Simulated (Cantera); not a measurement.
# Reactions in the system H-Mg-N-O

Source: NASA polynomial tables (part measured, part estimated), evaluated in Cantera. Values are per mole of reaction as written; species without (g) are pure solids or liquids, kept so even where they would boil at 1 bar.

2 H(g) + Mg(g) + 2 NO2(g) = 2 NO(g) + Mg(OH)2

```csv
T (K),ΔH° (kJ),ΔS° (J/K),ΔG° (kJ),log10 K
498,-1392.2,-370.2,-1207.8,126.68
548,-1391.6,-369.1,-1189.3,113.36
598,-1391.0,-368.1,-1170.9,102.28
648,-1390.4,-367.1,-1152.5,92.90
698,-1389.8,-366.2,-1134.2,84.88
748,-1389.2,-365.4,-1115.9,77.93
798,-1388.6,-364.6,-1097.7,71.85
848,-1387.9,-363.8,-1079.5,66.49
898,-1387.2,-363.0,-1061.3,61.73
948,-1386.5,-362.2,-1043.2,57.48
```
